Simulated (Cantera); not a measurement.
Cantera with NASA thermochemical tables; ideal gases at 1 bar, condensed phases pure. Values are per mole of reaction as written; species without (g) are pure solids or liquids, kept so even where they would boil at 1 bar. FeS: taken at fixed stoichiometry.

Q: Between 300 and 1023 K, where is each reaction favourable under standard conditions?
- S + Fe ⇌ FeS

A: 
- S + Fe ⇌ FeS: ΔG° is -102 kJ at 300 K and -104 kJ at 1023 K; it stays negative (K > 1). ΔH° is -105 kJ and ΔS° -1 J/K at 1023 K.
